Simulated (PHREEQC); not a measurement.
Predominance of S at 10 °C: total S 0.0002 mol/kgw, in an inert sodium salt; pH is set by adding NaOH or an inert acid, and the ionic strength runs from 0.10 to 0.23 mol/kgw over the map. No CO2 enters from the air. The second axis is pe, inside the stability field of water, with full redox equilibrium. The run lets Mirabilite, Sulfur precipitate or redissolve, and no other solid. The polysulfide entries of wateq4f.dat were taken out for this run. Each point names the form that holds most of the S.

All values are PHREEQC results (ion-association model, wateq4f.dat), not measurements.

Problem. At pe = -5, how does the predominant form change with pH (grid from 6 to 13, step 1)?

Solution. H2S (aq) at pH 6 to 7; HS- at pH 8; SO4-2 at pH 9 to 13.

Problem. At pe = 4, how does the predominant form change with pH (grid from 1 to 13, step 1)?

Solution. Sulfur (solid) at pH 1; SO4-2 at pH 2 to 13.

Phases and species missing from the database can't appear, and slow reactions may keep a real system off this map. Away from 25 °C the constants follow the database's enthalpies or fits; those with neither stay at their 25 °C values.
